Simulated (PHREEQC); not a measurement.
Part of a PHREEQC output (ion-association model, wateq4f.dat) (species under 1e-09 mol/kgw left out):

```
Initial solution 1.

-----------------------------Solution composition------------------------------

	Elements           Molality       Moles

	As(5)             3.900e-02   3.900e-02
	Na                7.800e-02   7.800e-02
	P                 5.800e-02   5.800e-02

----------------------------Description of solution----------------------------

                                       pH  =   2.789      Charge balance
                                       pe  =   4.000
                        Activity of water  =   0.997
                 Ionic strength (mol/kgw)  =   7.995e-02
                       Mass of water (kg)  =   1.000e+00
                 Total alkalinity (eq/kg)  =  -1.900e-02
                       Temperature (°C)  =  25.00
                  Electrical balance (eq)  =   1.072e-14
 Percent error, 100*(Cat-|An|)/(Cat+|An|)  =   0.00
                               Iterations  =  11
                                  Total H  = 1.112254e+02
                                  Total O  = 5.589422e+01

----------------------------Distribution of species----------------------------

                                               Log       Log       Log    mole V
   Species          Molality    Activity  Molality  Activity     Gamma  cm³/mol

   H+              1.947e-03   1.625e-03    -2.711    -2.789    -0.079      0.00
   H2O             5.551e+01   9.970e-01     1.744    -0.001     0.000     18.07
As(5)         3.900e-02
   H2AsO4-         3.113e-02   2.472e-02    -1.507    -1.607    -0.100     (0)
   H3AsO4          7.868e-03   8.015e-03    -2.104    -2.096     0.008     (0)
   HAsO4-2         2.647e-06   1.052e-06    -5.577    -5.978    -0.401     (0)
Na            7.800e-02
   Na+             7.800e-02   6.208e-02    -1.108    -1.207    -0.099     (0)
   NaHPO4-         2.257e-07   1.809e-07    -6.647    -6.743    -0.096     (0)
P             5.800e-02
   H2PO4-          4.881e-02   3.912e-02    -1.312    -1.408    -0.096     (0)
   H3PO4           9.191e-03   9.361e-03    -2.037    -2.029     0.008     (0)
   HPO4-2          3.702e-06   1.495e-06    -5.432    -5.825    -0.394     (0)
   NaHPO4-         2.257e-07   1.809e-07    -6.647    -6.743    -0.096     (0)

------------------------------Saturation indices-------------------------------

  Phase               SI** log IAP   log K(298 K,   1 atm)

  As2O5(cr)       -12.42     -4.19    8.23  As2O5
  H2(g)           -13.58    -16.73   -3.15  H2
  H2O(g)           -1.51     -0.00    1.51  H2O
  O2(g)           -56.03    -58.93   -2.89  O2

**For a gas, SI = log10(fugacity). Fugacity = pressure * phi / 1 atm.
  For ideal gases, phi = 1.
```

What share of the P does its main species hold, and what mean charge does dissolved P carry?

H2PO4- holds 84 % of the P; over all its species the charge per P is -0.84.

Precipitation was switched off in this run. H3PO4, which wateq4f.dat lacks, is added to it with the constant of phreeqc.dat. Rows of some solids may be left out of the saturation table. The pe isn't typed and stays at its default of 4, so the indices of metals, sulfur and redox gases mean little.
